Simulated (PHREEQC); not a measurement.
Model water analysis in mmol/kgw, 21 °C, pH 7.32, pe -0.4: Na 0.692; K 0.000464; Ca 0.357; Mg 1.85; Cl 1.03; S(6) 0.523; Alkalinity (meq/kgw) 3.08; Fe(2) 0.0011; Mn(2) 0.00161; Ba 0.00161; Si 0.031; N(-3) 0.015; Sr 0.00642.

Valence states are taken as typed.

All values are PHREEQC results (ion-association model, phreeqc.dat), not measurements.

Precipitation was switched off in this run.

**Question.** Order these Ba species by the share of Ba that they hold, largest first: BaHCO3+, BaSO4, Ba+2.

**Answer.** Ba+2 (89 %), BaSO4 (9.4 %), BaHCO3+ (1.6 %)

**Question.** Order these Mn species by the share of Mn that they hold, largest first: Mn+2, MnCO3, MnHCO3+, MnCl+, MnSO4.

**Answer.** Mn+2 (73 %), MnHCO3+ (14 %), MnCO3 (10 %), MnSO4 (2.6 %), MnCl+ (0.22 %)

The pH is 7.32 and the ionic strength 0.00741 mol/kgw. Saturation is exceeded, for instance for Barite; the values hold only as long as no solid forms. Complexes and solids missing from the database can't appear.
